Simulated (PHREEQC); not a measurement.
Part of a PHREEQC output (Pitzer model, pitzer.dat) (species under 1e-09 mol/kgw left out):

```
Initial solution 1.

-----------------------------Solution composition------------------------------

	Elements           Molality       Moles

	Ca                7.000e-02   7.000e-02
	Cl                1.660e+00   1.660e+00
	Mg                7.600e-01   7.600e-01
	S(6)              2.600e-01   2.600e-01

----------------------------Description of solution----------------------------

                                       pH  =   0.235      Charge balance
                                       pe  =   4.000
    Specific Conductance (µS/cm,  25°C)  = 146220
                        Density (g/cm³)  =   1.07522
                               Volume (L)  =   1.02829
                        Activity of water  =   0.940
                 Ionic strength (mol/kgw)  =   2.998e+00
                       Mass of water (kg)  =   1.000e+00
                 Total alkalinity (eq/kg)  =  -5.200e-01
                       Temperature (°C)  =  25.00
                  Electrical balance (eq)  =   1.157e-09
 Percent error, 100*(Cat-|An|)/(Cat+|An|)  =   0.00
                               Iterations  =  22
                         Gamma iterations  =   5
                      Osmotic coefficient  =   1.09840
                         Density of water  =   0.99704
                                  Total H  = 1.115324e+02
                                  Total O  = 5.654622e+01

----------------------------Distribution of species----------------------------

                                                    MacInnes  MacInnes
                                MacInnes       Log       Log       Log    mole V
   Species          Molality    Activity  Molality  Activity     Gamma  cm³/mol

   H+              3.841e-01   5.825e-01    -0.416    -0.235     0.181      0.00
   H2O             5.551e+01   9.399e-01     1.744    -0.027     0.000     18.07
Ca            7.000e-02
   Ca+2            7.000e-02   2.921e-02    -1.155    -1.534    -0.380    -15.49
Cl            1.660e+00
   Cl-             1.660e+00   9.459e-01     0.220    -0.024    -0.244     19.55
Mg            7.600e-01
   Mg+2            7.600e-01   4.285e-01    -0.119    -0.368    -0.249    -19.12
S(6)          2.600e-01
   HSO4-           1.359e-01   9.764e-02    -0.867    -1.010    -0.143     41.62
   SO4-2           1.241e-01   1.760e-03    -0.906    -2.755    -1.848     22.84

------------------------------Saturation indices-------------------------------

  Phase               SI** log IAP   log K(298 K,   1 atm)

  Bischofite       -5.17     -0.58    4.59  MgCl2:6H2O
  Brucite         -17.06    -27.94  -10.88  Mg(OH)2
  Epsomite         -1.46     -3.31   -1.85  MgSO4:7H2O
  Gypsum            0.26     -4.34   -4.60  CaSO4:2H2O
  H2O(g)           -1.53     -0.03    1.50  H2O
  Hexahydrite      -1.72     -3.28   -1.57  MgSO4:6H2O
  Kieserite        -2.88     -3.15   -0.27  MgSO4:H2O
  Leonhardite      -2.34     -3.23   -0.89  MgSO4:4H2O
  MgCl2_2H2O      -15.03     -0.47   14.56  MgCl2:2H2O
  MgCl2_4H2O       -7.50     -0.52    6.98  MgCl2:4H2O
  Pentahydrite     -1.97     -3.26   -1.28  MgSO4:5H2O
  Portlandite     -23.92    -29.11   -5.19  Ca(OH)2

**For a gas, SI = log10(fugacity). Fugacity = pressure * phi / 1 atm.
  For ideal gases, phi = 1.
```

**Question.** What share of the S does its main species hold, and what mean charge does dissolved S carry?

**Answer.** HSO4- holds 52 % of the S; over all its species the charge per S is -1.48.

No solid was allowed to form. Examples of supersaturated solids here: Gypsum. Others may be too. Species that the database lacks are ignored. In brines, pH and single-ion activities rest on the MacInnes convention. Rows of some solids may be left out of the saturation table. The pe isn't typed and stays at its default of 4, so the indices of metals, sulfur and redox gases mean little.
